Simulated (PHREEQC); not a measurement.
Predominance of As at 25 °C: total As 2e-08 mol/kgw, C(4) 0.0044, in an inert sodium salt; pH is set by adding NaOH or an inert acid, and the ionic strength runs from 0.11 to 0.26 mol/kgw over the map. No CO2 enters from the air. The second axis is pe, inside the stability field of water, with full redox equilibrium; C(-4) is shut off. The run lets Arsenolite, As_native precipitate or redissolve, and no other solid.  Each point names the form that holds most of the As.

All values are PHREEQC results (ion-association model, wateq4f.dat), not measurements.

Problem. At pe = 1, how does the predominant form change with pH (grid from 1 to 13, step 1)?

Solution. H3AsO3 (aq) at pH 1 to 6; HAsO4-2 at pH 7 to 11; AsO4-3 at pH 12 to 13.

Problem. At pe = 16, how does the predominant form change with pH (grid from 1 to 4, step 1)?

Solution. H3AsO4 (aq) at pH 1 to 2; H2AsO4- at pH 3 to 4.

Phases and species missing from the database can't appear, and slow reactions may keep a real system off this map.
